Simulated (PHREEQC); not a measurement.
Solution (25 °C): 0.0078 mol FeCl3, 0.03 mol H2SO4 and 4.62e-05 mol NaCl per kg of water. Closed to the air; pH follows from the charge balance.

The numbers come from PHREEQC with the ion-association model, phreeqc.dat.

Give the saturation index SI = log(IAP/K) of Hematite (Fe2O3), Fe(OH)3(a) (Fe(OH)3), Goethite (FeOOH), before anything precipitates. Which could form?

Hematite +4.77; Fe(OH)3(a) -4.51; Goethite +1.38. Supersaturated: Hematite, Goethite. (pH 1.43.)

A positive SI says that a solid can form, not how fast.
